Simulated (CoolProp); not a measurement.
A simple Rankine cycle with 1-butene: condensing at 295.15 K, boiler at 2.07 MPa, turbine inlet 386 K, turbine efficiency 0.75, pump efficiency 0.6, no recuperator. Each further row changes one setting.

The numbers come from the reference Helmholtz-energy equation of state, Lemmon 2005 in CoolProp. It is a short technical equation, of lower accuracy than the large ones.

| case | thermal efficiency (%) | net work (kJ/kg) | heat in (kJ/kg) | turbine exit temperature (K) | volume ratio over the turbine |
|---|---|---|---|---|---|
| as stated | [?] | 59.7 | 463 | [?] | 8.61 |
| turbine inlet 406 K | 13.1 | [?] | 513 | 343.7 | 8.13 |
| condensing temperature 287.15 K | 14.1 | [?] | 482 | [?] | 11.0 |
| boiler pressure 1.45 MPa | 11.3 | 55.3 | 489 | [?] | 5.49 |
| turbine efficiency 0.65 | 11.0 | [?] | 463 | 324.2 | 8.78 |

Task: Some entries are withheld; supply them.

Result: 
- as stated, thermal efficiency (%): 12.9
- as stated, turbine exit temperature (K): 319.1
- turbine inlet 406 K, net work (kJ/kg): 67.0
- condensing temperature 287.15 K, net work (kJ/kg): 67.7
- condensing temperature 287.15 K, turbine exit temperature (K): 312.9
- boiler pressure 1.45 MPa, turbine exit temperature (K): 336.6
- turbine efficiency 0.65, net work (kJ/kg): 51.1
